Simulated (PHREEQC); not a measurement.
A made-up water analysis in mmol/kgw, 65 °C, pH 7.59:

| constituent | mmol/kgw |
|---|---|
| Na | 370 |
| K | 1.53 |
| Ca | 0.197 |
| Mg | 23.1 |
| Cl | 415 |
| S(6) | 6.09 |
| Alkalinity (meq/kgw) | 1.5 |
| Li | 0.113 |
| Si | 0.104 |
| Ba | 0.02 |
| Br | 0.587 |
| B | 0.074 |

Cl is adjusted to close the charge balance.
Valence states are taken as typed.

Model: Pitzer model, pitzer.dat, run in PHREEQC.

| quantity | before | after |
|---|---|---|
| HCO3- (mol/kgw) | 0.00140 | 0.00147 |
| H4SiO4 (mol/kgw) | 0.000101 | 0.000103 |
| B(OH)3 (mol/kgw) | 7.05e-5 | 7.28e-5 |
| CO2 (mol/kgw) | 4.10e-5 | 0.000136 |
| CO3-2 (mol/kgw) | 2.07e-5 | 6.86e-6 |
| MgCO3 (mol/kgw) | 2.02e-5 | 6.72e-6 |
| SI of Magnesite (MgCO3) | +0.08 | -0.40 |
| SI of Barite (BaSO4) | +0.99 | +0.99 |

Name the change that produced these shifts.
(A) Ca from 0.197 to 0.394 mmol/kgw
(B) temperature from 65 to 60 °C at the same typed pH
(C) Alkalinity from 1.5 to 3 mmol/kgw
(D) pH from 7.59 to 7.09 at the same alkalinity
(E) pH from 7.59 to 8.59 at the same alkalinity

D, pH from 7.59 to 7.09 at the same alkalinity

This is a speciation only: nothing precipitates in the calculation. Some of these states are supersaturated (in Barite, Magnesite (slow to form), for instance). Away from 25 °C the constants follow the database's enthalpies or fits; those with neither stay at their 25 °C values.
